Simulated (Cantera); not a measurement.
Standard-state values (1 bar) from the NASA 1993 polynomials, evaluated with Cantera. Values are per mole of reaction as written; species without (g) are pure solids or liquids, kept so even where they would boil at 1 bar.

Si(g) + N2(g) + SiO(g) ⇌ Si2N2O, with ΔH° = -1297.1 kJ and ΔS° = -525.2 J/K at 300 K.

Problem. How far is the shortcut ΔG° ≈ ΔH°(300 K) − T·ΔS°(300 K) from the full temperature-dependent value at 1200, 1400, 1600, 1800, 2000 K?

Solution. 
```json
[
 {"T (K)": "1200", "shortcut (kJ)": "-666.9", "full (kJ)": "-676.5", "difference (kJ)": "9.6", "difference in log10 K": "-0.42"},
 {"T (K)": "1400", "shortcut (kJ)": "-561.8", "full (kJ)": "-576.8", "difference (kJ)": "15.0", "difference in log10 K": "-0.56"},
 {"T (K)": "1600", "shortcut (kJ)": "-456.8", "full (kJ)": "-478.2", "difference (kJ)": "21.4", "difference in log10 K": "-0.70"},
 {"T (K)": "1800", "shortcut (kJ)": "-351.7", "full (kJ)": "-380.4", "difference (kJ)": "28.6", "difference in log10 K": "-0.83"},
 {"T (K)": "2000", "shortcut (kJ)": "-246.7", "full (kJ)": "-283.4", "difference (kJ)": "36.7", "difference in log10 K": "-0.96"}
]
```
The shortcut ignores the heat-capacity change of the reaction.
